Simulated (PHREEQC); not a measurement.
Part of a PHREEQC output (ion-association model, wateq4f.dat) (species under 1e-09 mol/kgw left out):

```
Initial solution 1.

-----------------------------Solution composition------------------------------

	Elements           Molality       Moles

	As(5)             1.600e-05   1.600e-05
	P                 1.600e-02   1.600e-02
	S(6)              3.400e-04   3.400e-04

----------------------------Description of solution----------------------------

                                       pH  =   2.168      Charge balance
                                       pe  =   4.000
                        Activity of water  =   1.000
                 Ionic strength (mol/kgw)  =   7.560e-03
                       Mass of water (kg)  =   1.000e+00
                 Total alkalinity (eq/kg)  =  -1.670e-02
                       Temperature (°C)  =  60.00
                  Electrical balance (eq)  =  -9.207e-14
 Percent error, 100*(Cat-|An|)/(Cat+|An|)  =  -0.00
                               Iterations  =   9
                                  Total H  = 1.110612e+02
                                  Total O  = 5.557164e+01

----------------------------Distribution of species----------------------------

                                               Log       Log       Log    mole V
   Species          Molality    Activity  Molality  Activity     Gamma  cm³/mol

   H+              7.403e-03   6.789e-03    -2.131    -2.168    -0.038      0.00
   H2O             5.551e+01   9.996e-01     1.744    -0.000     0.000     18.32
As(5)         1.600e-05
   H3AsO4          9.972e-06   9.990e-06    -5.001    -5.000     0.001     (0)
   H2AsO4-         6.028e-06   5.467e-06    -5.220    -5.262    -0.042     (0)
P             1.600e-02
   H3PO4           9.100e-03   9.116e-03    -2.041    -2.040     0.001     (0)
   H2PO4-          6.900e-03   6.278e-03    -2.161    -2.202    -0.041     (0)
   HPO4-2          1.002e-07   6.843e-08    -6.999    -7.165    -0.166     (0)
S(6)          3.400e-04
   HSO4-           1.832e-04   1.663e-04    -3.737    -3.779    -0.042     (0)
   SO4-2           1.568e-04   1.070e-04    -3.805    -3.971    -0.166     (0)

------------------------------Saturation indices-------------------------------

  Phase               SI** log IAP   log K(333 K,   1 atm)

  As2O5(cr)       -17.65    -10.00    7.65  As2O5
  H2(g)           -12.34    -15.62   -3.29  H2
  H2O(g)           -0.70     -0.00    0.70  H2O
  O2(g)           -47.96    -51.03   -3.06  O2

**For a gas, SI = log10(fugacity). Fugacity = pressure * phi / 1 atm.
  For ideal gases, phi = 1.
```

What share of the S does its main species hold, and what mean charge does dissolved S carry?

HSO4- holds 54 % of the S; over all its species the charge per S is -1.46.

This is a speciation only: nothing precipitates in the calculation. H3PO4, which wateq4f.dat lacks, is added to it with the constant of phreeqc.dat. Constants without temperature data keep their 25 °C values here. Rows of some solids may be left out of the saturation table. The pe isn't typed and stays at its default of 4, so the indices of metals, sulfur and redox gases mean little. Solids whose constants lack an enthalpy keep their 25 °C log K in the table.
